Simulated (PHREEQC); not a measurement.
Solution (10 °C): 2 mol/kgw KCl, 0.21 mol/kgw Na2SO4 and 0.11 mol/kgw NaCl. Closed to the air; pH follows from the charge balance.

The numbers come from PHREEQC with the Pitzer model, pitzer.dat.

Give the saturation index SI = log(IAP/K) of Glaserite (NaK3(SO4)2), Mirabilite (Na2SO4:10H2O), Sylvite (KCl), Thenardite (Na2SO4), Arcanite (K2SO4), before anything precipitates. Which could form?

Glaserite -0.80; Mirabilite -1.57; Sylvite -0.63; Thenardite -2.97; Arcanite -0.05. All of them are undersaturated.

Constants without temperature data keep their 25 °C values here.

A positive SI says that a solid can form, not how fast.
